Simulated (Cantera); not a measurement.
Input (Python, Cantera):

```python
import numpy as np
import cantera as ct

gas = ct.Solution("gri30.yaml")


def delay(T, t_max=10):
    gas.TPX = T, 63000, {'C2H4': 1, 'O2': 1.88, 'N2': 7.05}
    reactor = ct.IdealGasReactor(gas, clone=False)
    net = ct.ReactorNet([reactor])
    net.rtol, net.atol = 1e-8, 1e-16
    while net.time < t_max:
        t_old, T_old = net.time, reactor.T
        net.step()
        if reactor.T > T + 400:  # ignition: a rise of 400 K
            return t_old + (T + 400 - T_old) / (reactor.T - T_old) * (net.time - t_old)
    return np.nan


taus = []
for T in [1050, 1150, 1250, 1350, 1450, 1550, 1650, 1750]:
    taus.append(delay(T))
    print(f"T0 = {T:6g} K   tau = {taus[-1]:.4e} s")
```

Output:

```
T0 =   1050 K   tau = 4.7096e-02 s
T0 =   1150 K   tau = 1.6920e-03 s
T0 =   1250 K   tau = 2.2363e-04 s
T0 =   1350 K   tau = 9.0462e-05 s
T0 =   1450 K   tau = 5.1244e-05 s
T0 =   1550 K   tau = 3.3456e-05 s
T0 =   1650 K   tau = 2.3690e-05 s
T0 =   1750 K   tau = 1.7685e-05 s
```

Detailed kinetics in Cantera: GRI-Mech 3.0 (53 species, 325 reactions). GRI-Mech 3.0 was tuned for natural gas; its chemistry of ethylene as a main component is partial and can be far from experiment.
